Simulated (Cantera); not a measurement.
A freely propagating, adiabatic, planar premixed flame of 4.29 % C2H6, 19.3 % O2, 72.6 % N2, 3.86 % H2, unburnt at 598 K and 0.660 bar; mixture-averaged transport, grid criteria slope 0.08 and curve 0.16, no radiation.

Cantera simulation using GRI-Mech 3.0 (53 species, 325 reactions); the numbers are that mechanism's predictions, not measurements. Burning velocities carry a grid error of a few per cent, more on coarse grids.

Question: Predict: laminar burning velocity; thermal thickness; peak x(CO); peak x(CH2CO); peak x(HCN); peak x(OH).

Answer: 
- laminar burning velocity = 166 cm/s
- thermal thickness = 0.402 mm
- peak x(CO) = 0.0527
- peak x(CH2CO) = 0.000641
- peak x(HCN) = 1.87e-6
- peak x(OH) = 0.0115
